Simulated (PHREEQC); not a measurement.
Part of a PHREEQC output (ion-association model, wateq4f.dat) (species under 1e-09 mol/kgw left out):

```
Initial solution 1.

-----------------------------Solution composition------------------------------

	Elements           Molality       Moles

	C(4)              1.931e-01   1.931e-01  Equilibrium with CO2(g)
	Cl                7.400e-05   7.400e-05
	Fe(2)             3.700e-05   3.700e-05
	Na                1.969e-01   1.969e-01
	S(-2)             6.900e-03   6.900e-03

----------------------------Description of solution----------------------------

                                       pH  =   7.887      Charge balance
                                       pe  =   4.000
                        Activity of water  =   0.993
                 Ionic strength (mol/kgw)  =   1.873e-01
                       Mass of water (kg)  =   1.000e+00
                 Total alkalinity (eq/kg)  =   1.969e-01
                       Total CO2 (mol/kg)  =   1.931e-01
                       Temperature (°C)  =  15.00
                  Electrical balance (eq)  =  -1.947e-16
 Percent error, 100*(Cat-|An|)/(Cat+|An|)  =  -0.00
                               Iterations  =  14
                                  Total H  = 1.112067e+02
                                  Total O  = 5.608104e+01

----------------------------Distribution of species----------------------------

                                               Log       Log       Log    mole V
   Species          Molality    Activity  Molality  Activity     Gamma  cm³/mol

   OH-             4.819e-07   3.449e-07    -6.317    -6.462    -0.145     (0)
   H+              1.618e-08   1.298e-08    -7.791    -7.887    -0.096      0.00
   H2O             5.551e+01   9.934e-01     1.744    -0.003     0.000     18.03
C(4)          1.931e-01
   HCO3-           1.767e-01   1.331e-01    -0.753    -0.876    -0.123     (0)
   NaHCO3          1.001e-02   1.045e-02    -1.999    -1.981     0.019     (0)
   CO2             4.370e-03   4.562e-03    -2.360    -2.341     0.019     (0)
   CO3-2           1.188e-03   3.823e-04    -2.925    -3.418    -0.492     (0)
   NaCO3-          7.834e-04   5.901e-04    -3.106    -3.229    -0.123     (0)
   FeHCO3+         2.376e-08   1.789e-08    -7.624    -7.747    -0.123     (0)
   FeCO3           1.180e-08   1.232e-08    -7.928    -7.909     0.019     (0)
Cl            7.400e-05
   Cl-             7.400e-05   5.331e-05    -4.131    -4.273    -0.142     (0)
Fe(2)         3.700e-05
   Fe(HS)2         2.221e-05   2.318e-05    -4.654    -4.635     0.019     (0)
   Fe(HS)3-        1.476e-05   1.111e-05    -4.831    -4.954    -0.123     (0)
   FeHCO3+         2.376e-08   1.789e-08    -7.624    -7.747    -0.123     (0)
   FeCO3           1.180e-08   1.232e-08    -7.928    -7.909     0.019     (0)
   Fe+2            3.964e-09   1.344e-09    -8.402    -8.872    -0.470     (0)
Na            1.969e-01
   Na+             1.861e-01   1.397e-01    -0.730    -0.855    -0.125     (0)
   NaHCO3          1.001e-02   1.045e-02    -1.999    -1.981     0.019     (0)
   NaCO3-          7.834e-04   5.901e-04    -3.106    -3.229    -0.123     (0)
S(-2)         6.900e-03
   HS-             6.146e-03   4.399e-03    -2.211    -2.357    -0.145     (0)
   H2S             6.649e-04   6.942e-04    -3.177    -3.158     0.019     (0)
   Fe(HS)2         2.221e-05   2.318e-05    -4.654    -4.635     0.019     (0)
   Fe(HS)3-        1.476e-05   1.111e-05    -4.831    -4.954    -0.123     (0)
   S-2             6.500e-08   2.015e-08    -7.187    -7.696    -0.509     (0)

------------------------------Saturation indices-------------------------------

  Phase               SI** log IAP   log K(288 K,   1 atm)

  CO2(g)           -1.00     -2.34   -1.34  CO2
  FeS(ppt)          0.57     -3.34   -3.92  FeS
  H2(g)           -23.77    -26.88   -3.11  H2
  H2O(g)           -1.78     -0.00    1.78  H2O
  H2S(g)           -2.28     -3.16   -0.88  H2S
  Halite           -6.69     -5.13    1.56  NaCl
  Mackinawite       1.31     -3.34   -4.65  FeS
  Nahcolite        -1.09     -1.73   -0.64  NaHCO3
  Natron           -3.44     -5.16   -1.71  Na2CO3:10H2O
  O2(g)           -39.16    -41.97   -2.81  O2
  Pyrite           28.95     10.19  -18.77  FeS2
  Siderite         -1.46    -12.29  -10.83  FeCO3
  Siderite(d)(3)   -1.84    -12.29  -10.45  FeCO3
  Sulfur           15.53      0.30  -15.23  S
  Thermonatrite    -5.33     -5.13    0.20  Na2CO3:H2O
  Trona            -6.53     -6.86   -0.34  NaHCO3:Na2CO3:2H2O

**For a gas, SI = log10(fugacity). Fugacity = pressure * phi / 1 atm.
  For ideal gases, phi = 1.
```

Question: What share of the S does its main species hold, and what mean charge does dissolved S carry?

Answer: HS- holds 89 % of the S; over all its species the charge per S is -0.89.

This is a speciation only: nothing precipitates in the calculation. Complexes and solids missing from the database can't appear. The polysulfide entries of wateq4f.dat were taken out for this run. Rows of some solids may be left out of the saturation table. The pe isn't typed and stays at its default of 4, so the indices of metals, sulfur and redox gases mean little. Solids whose constants lack an enthalpy keep their 25 °C log K in the table.
